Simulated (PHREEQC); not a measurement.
# Acid mine or pickling water

Model water analysis in mg/L, 25 °C, pH 3.71, pe 12.7:

```
constituent   mg/L
-----------  -----
Na             444
K              135
Ca             143
Mg             269
Cl             476
S(6) as SO4   1880
Mn(2)         1.39
Cu(2)         3.57
Zn            64.7
B            0.168
```

Valence states are taken as typed.

Equilibrium calculation in PHREEQC: ion-association model, wateq4f.dat.

Problem. Give the saturation index SI = log(IAP/K) of Halite (NaCl), Tenorite (CuO), Gypsum (CaSO4:2H2O), Chalcanthite (CuSO4:5H2O), before anything precipitates. Which could form?

Solution. Halite -5.37; Tenorite -4.98; Gypsum -0.64; Chalcanthite -4.39. All of them are undersaturated. (pH 3.71.)

A positive SI says that a solid can form, not how fast.
